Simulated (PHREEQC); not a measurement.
# Spent oxide etchant: speciation

A solution holds 0.0016 mol NH4HF2, 0.015 mol H2SiF6, 0.00031 mol H3PO4 and 0.0027 mol H2SO4 per kg of water, at 25 °C. Closed to the air; pH follows from the charge balance.

Equilibrium calculation in PHREEQC: ion-association model, phreeqc.dat.

Each row changes one thing in this solution. This is a speciation only: nothing precipitates in the calculation.

```csv
case,pH,ionic strength (mol/kgw),SiF6-2 (mol/kgw),HF (mol/kgw),H4SiO4 (mol/kgw),H3PO4 (mol/kgw),SI of Chalcedony (SiO2)
as made,1.57,0.0485,0.0144,0.00628,0.000548,0.000237,+0.30
diluted 2-fold with water,[?],0.0240,[?],0.00461,0.000547,9.84e-5,+0.29
0.0051 mol/kgw NaHCO3 added,1.65,0.0489,0.0145,0.00602,0.000508,0.000227,+0.26
H3PO4 from 0.00031 to 3.1e-05 mol/kgw,1.57,0.0484,0.0144,0.00628,0.000547,2.37e-5,+0.30
0.0054 mol/kgw NaHCO3 added,1.65,0.0489,0.0145,0.00600,0.000505,0.000226,+0.26
temperature from 25 to 15 °C,1.56,0.0494,0.0147,0.00496,0.000323,0.000231,[?]
H3PO4 from 0.00031 to 0.000155 mol/kgw,1.57,0.0485,0.0144,0.00628,0.000548,[?],+0.30
H2SO4 left out,1.62,0.0437,0.0145,0.00612,0.000523,0.000230,+0.28
```

### Question
Fill in the missing entries.

### Answer

- diluted 2-fold with water, pH: 1.86
- diluted 2-fold with water, SiF6-2 (mol/kgw): 0.00695
- temperature from 25 to 15 °C, SI of Chalcedony (SiO2): +0.19
- H3PO4 from 0.00031 to 0.000155 mol/kgw, H3PO4 (mol/kgw): 0.000118

Some of these states are supersaturated (in Quartz (slow to form), Chalcedony (slow to form), for instance). SiF6-2 is the database's only silicon fluoride.
